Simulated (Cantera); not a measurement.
Charge: 1 mol SiC, 0.0076 mol Si, a varied amount of N₂, held at 3.00 Pa.

Cantera equilibrium calculation (NASA polynomials, part measured and part estimated; ideal gas, pure solids and liquids). Candidate condensed phases: C, Si, SiC, Si₃N₄; 20 gas species. N₂ is the only nitrogen source here; it is nearly inert below about 1500 K, so the nitride shown seldom forms there in practice. Mutual solubility and eutectic melting of coexisting phases are not modelled. The numbers say what is thermodynamically allowed, not how fast it happens.

Task: What condenses at these points (T in K, n(N₂) in mol): (1550, 0.99); (2150, 0.41); (1850, 0.067); (2250, 1.5); (2350, 0.53); (2650, 1.5); (1450, 0.53); (2650, 1.1)?

Result: 
```csv
T (K),n(N₂) in mol,condensed phases,Si condensed (%)
1550,0.99,Si + SiC,99.9
2150,0.41,C,0.0
1850,0.067,SiC,99.2
2250,1.5,C,0.0
2350,0.53,C,0.0
2650,1.5,gas only,0.0
1450,0.53,SiC + Si₃N₄,100.0
2650,1.1,gas only,0.0
```
